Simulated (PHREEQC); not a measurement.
Consider water at 25 °C with 0.0055 mol NaHS, 0.00065 mol NaOH and 0.021 mol NaAsO2 per kg of water. Closed to the air; pH follows from the charge balance.

Equilibrium calculation in PHREEQC: ion-association model, wateq4f.dat.

### Question
Give the saturation index SI = log(IAP/K) of Orpiment (As2S3), As2S3(am) (As2S3), before anything precipitates. Which could form?

### Answer
Orpiment -4.37; As2S3(am) -5.77. All of them are undersaturated. (pH 11.47.)

A positive SI says that a solid can form, not how fast.
